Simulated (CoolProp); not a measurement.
The fluid at 128.34 K and 11.9 MPa is throttled through a valve to 2.57 MPa with no heat exchange. The same conditions are run with several fluids, on thermodynamics alone (safety and materials aside).

Values from CoolProp's reference Helmholtz-energy equation of state of each fluid (methane: Setzmann 1991; R22: Kamei 1995; R13: Platzer 1990; ethylene: Smukala 2000; isopentane: Lemmon 2006). The equations of Platzer and Polt are older, rougher fits.

```csv
fluid,temperature change (K),final density (kg/m³)
methane,+3.4,394
R22,+4.2,1680
R13,+3.5,1740
ethylene,+4.6,619
isopentane,+5.9,769
```
